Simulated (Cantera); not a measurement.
An isothermal, constant-pressure homogeneous reactor starts with C2H4 : O2 : N2 = 0.015 : 0.015 : 1 (molar parts), equivalence ratio 3.0, at 1098 K and 4.93 atm. Integrator tolerance rtol = 1e-08.

Computed with Cantera and GRI-Mech 3.0 (53 species, 325 reactions). GRI-Mech 3.0 was tuned for natural gas; its chemistry of ethylene as a main component is partial and can be far from experiment.

### Question
What does this change do: pressure from 4.93 atm to 0.987 atm?

### Answer
```csv
quantity,before,after
x(C2H4) at 100 s,0.00295 (gas-phase equilibrium 1.63e-8),0.00166 (gas-phase equilibrium 2.91e-9)
x(O2) at 100 s,<1e-12 (gas-phase equilibrium <1e-12),<1e-12 (gas-phase equilibrium <1e-12)
x(H2) at 100 s,0.00627 (gas-phase equilibrium 0.0275),0.00941 (gas-phase equilibrium 0.0281)
x(CH2O) at 100 s,9.27e-10 (gas-phase equilibrium 1.98e-9),3.51e-10 (gas-phase equilibrium 4.09e-10)
x(CH2CO) at 100 s,7.47e-8 (gas-phase equilibrium 7.17e-11),8.38e-8 (gas-phase equilibrium 1.37e-11)
```

### Question
What does this change do: temperature 1098 to 948 K?

### Answer
```csv
quantity,before,after
x(C2H4) at 100 s,0.00295 (gas-phase equilibrium 1.63e-8),0.00547 (gas-phase equilibrium 2.22e-8)
x(O2) at 100 s,<1e-12 (gas-phase equilibrium <1e-12),<1e-12 (gas-phase equilibrium <1e-12)
x(H2) at 100 s,0.00627 (gas-phase equilibrium 0.0275),0.00165 (gas-phase equilibrium 0.0237)
x(CH2O) at 100 s,9.27e-10 (gas-phase equilibrium 1.98e-9),4.03e-7 (gas-phase equilibrium 1.70e-9)
x(CH2CO) at 100 s,7.47e-8 (gas-phase equilibrium 7.17e-11),7.62e-5 (gas-phase equilibrium 3.79e-11)
```
Below about 1000 K GRI-Mech 3.0 lacks low-temperature oxidation paths.

### Question
What does this change do: O2 0.015 to 0.034 parts?

### Answer
```csv
quantity,before,after
x(C2H4) at 100 s,0.00295 (gas-phase equilibrium 1.63e-8),1.75e-6 (gas-phase equilibrium <1e-12)
x(O2) at 100 s,<1e-12 (gas-phase equilibrium <1e-12),4.18e-8 (gas-phase equilibrium <1e-12)
x(H2) at 100 s,0.00627 (gas-phase equilibrium 0.0275),0.00389 (gas-phase equilibrium 0.0104)
x(CH2O) at 100 s,9.27e-10 (gas-phase equilibrium 1.98e-9),2.01e-10 (gas-phase equilibrium 2.78e-10)
x(CH2CO) at 100 s,7.47e-8 (gas-phase equilibrium 7.17e-11),3.13e-10 (gas-phase equilibrium <1e-12)
```
The temperature is held fixed by assumption; the heat of reaction is taken as removed at once.
